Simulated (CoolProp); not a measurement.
Diethyl ether at 296.43 K and 0.0163 MPa is throttled through a valve to 0.00198 MPa with no heat exchange. Each further row changes one setting.

The numbers come from the reference Helmholtz-energy equation of state, Thol 2014 in CoolProp.

| case | temperature change (K) | final density (kg/m³) |
|---|---|---|
| as stated | -0.6 | ? |
| outlet pressure 0.000594 MPa | ? | ? |
| outlet pressure 0.00257 MPa | -0.6 | ? |

Problem. Complete the blanks.

Solution. 
- as stated, final density (kg/m³): 0.0597
- outlet pressure 0.000594 MPa, temperature change (K): -0.7
- outlet pressure 0.000594 MPa, final density (kg/m³): 0.0179
- outlet pressure 0.00257 MPa, final density (kg/m³): 0.0775
